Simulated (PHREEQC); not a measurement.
Consider water at 25 °C with 1.1 mmol/kgw LiI and 3.5 mmol/kgw H3BO3. It is in equilibrium with CO2 at log p = -3.5 (atm). Otherwise closed; pH follows from the charge balance.

Computed with PHREEQC (ion-association model, wateq4f.dat).

No solid was allowed to form.

Q: What pH does the model give?

A: pH 5.58.

Q: In which forms is C present?

A: CO2 85 %, HCO3- 15 % of the C.
